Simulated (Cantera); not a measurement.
An adiabatic, constant-volume homogeneous reactor starts with C₂H₄ : O₂ : N₂ = 1 : 2 : 7.52 (molar parts), equivalence ratio 1.5, at 1700 K and 17.8 atm. Integrator tolerance rtol = 1e-08.

Cantera simulation using GRI-Mech 3.0 (53 species, 325 reactions); the numbers are that mechanism's predictions, not measurements. GRI-Mech 3.0 was tuned for natural gas; its chemistry of ethylene as a main component is partial and can be far from experiment. The pressure lies above the range GRI-Mech 3.0 was tuned for (to about 10 atm). Above 3000 K some thermodynamic fits are extrapolated.

Question: What does this change do: pressure from 17.8 atm to 1.00 atm?

Answer: 
```csv
quantity,before,after
time of steepest temperature rise,1.18 µs,14.5 µs
temperature at 0.400 s,3435 K,3120 K
equilibrium temperature,3435 K,3120 K
x(C₂H₄) at 0.400 s,<1e-12 (gas-phase equilibrium <1e-12),<1e-12 (gas-phase equilibrium <1e-12)
x(O₂) at 0.400 s,0.00271 (gas-phase equilibrium 0.00271),0.00580 (gas-phase equilibrium 0.00580)
x(N₂O) at 0.400 s,2.58e-6 (gas-phase equilibrium 2.58e-6),5.99e-7 (gas-phase equilibrium 5.99e-7)
x(C₂H₆) at 0.400 s,<1e-12 (gas-phase equilibrium <1e-12),<1e-12 (gas-phase equilibrium <1e-12)
x(H₂) at 0.400 s,0.0497 (gas-phase equilibrium 0.0497),0.0513 (gas-phase equilibrium 0.0513)
x(CH₂O) at 0.400 s,1.13e-7 (gas-phase equilibrium 1.13e-7),6.06e-9 (gas-phase equilibrium 6.06e-9)
```
